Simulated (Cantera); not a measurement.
Mixture: C2H4 : O2 : N2 = 1 : 3.9 : 14.6 (molar parts), equivalence ratio 0.77, at 760 Torr, adiabatic and at constant pressure. Ignition delay is the time to a rise of 400 K.

Detailed kinetics in Cantera: GRI-Mech 3.0 (53 species, 325 reactions). GRI-Mech 3.0 was tuned for natural gas; its chemistry of ethylene as a main component is partial and can be far from experiment. Where the delays flatten at high temperature, the 400 K rule measures the pace of heat release, not the induction time.

**Question.** Predict: delay at 1250 K; delay at 1400 K; delay at 1550 K; delay at 1700 K; apparent activation energy between 1625 and 1775 K.

**Answer.** 
```json
{
  "delay at 1250 K": "0.178 ms",
  "delay at 1400 K": "56.0 µs",
  "delay at 1550 K": "28.6 µs",
  "delay at 1700 K": "17.3 µs",
  "apparent activation energy between 1625 and 1775 K": "72 kJ/mol"
}
```
